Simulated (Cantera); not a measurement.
Hydrogen reduction and annealing atmospheres: Al2O3 + H2 + N2

A closed system holds: 1 mol Al2O3, 1200 mol H2, 3.5 mol N2.

Method: chemical equilibrium by Gibbs-energy minimisation in Cantera with the NASA 1993 tables (ideal gas, pure condensed phases). Candidate condensed phases: Al, AlN, Al2O3, H2O; 35 gas species. Mutual solubility and eutectic melting of coexisting phases are not modelled. Equilibrium is a limit: real reactors are often held back by kinetics, nucleation or transport.

Q: Map the stable condensed phases over T = 700, 800, 900, 1000, 1100, 1200, 1300, 1400, 1500 K and P in Pa = 10, 52, 270, 1400, 7200, 37000, 190000, 1000000.

A: 
```
T in K \ P in Pa
              10      52     270    1400    7200   37000  190000 1000000
   1500        A       A       A       A       B       B       B       B
   1400        A       A       A       B       B       B       B       B
   1300        A       A       A       B       B       B       B       B
   1200        A       A       A       A       A       B       B       B
   1100        A       A       A       A       A       A       B       B
   1000        A       A       A       A       A       A       A       A
    900        A       A       A       A       A       A       A       A
    800        A       A       A       A       A       A       A       A
    700        A       A       A       A       A       A       A       A
```
A: Al2O3; B: AlN + Al2O3.
